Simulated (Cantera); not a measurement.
Predominance diagram of Fe at 1025 K against the partial pressures of O2 and SO2 (log10, bar). Standard-state values (1 bar) from the NASA 1993 polynomials, evaluated with Cantera. Candidates: Fe(α), FeO(s), FeS(s), Fe2O3(s), Fe2(SO4)3(s), Fe3O4(s). Only these pure phases compete in this equilibrium. FeO, FeS: taken at fixed stoichiometry.

```
log p(SO2) \ log p(O2)
        columns: -19, -17.7, -16.5, -15.2, -13.9, -12.7, -11.4, -10.1, -8.9, -7.6, -6.3, -5.1, -3.8, -2.5, -1.3, 0
      0  A A A A B C C C D D D D D D D E
   -1.2  A A A B C C C C D D D D D D D D
   -2.4  A A B C C C C C D D D D D D D D
   -3.6  A B B C C C C C D D D D D D D D
   -4.8  B B C C C C C C D D D D D D D D
     -6  B B C C C C C C D D D D D D D D
   -7.2  B F C C C C C C D D D D D D D D
   -8.4  F F C C C C C C D D D D D D D D
   -9.6  F F C C C C C C D D D D D D D D
  -10.8  F F C C C C C C D D D D D D D D
    -12  F F C C C C C C D D D D D D D D
```

A: out of reach (another gas would pass 10 bar, or a non-metal would condense); B: FeS(s); C: Fe3O4(s); D: Fe2O3(s); E: Fe2(SO4)3(s); F: FeO(s).
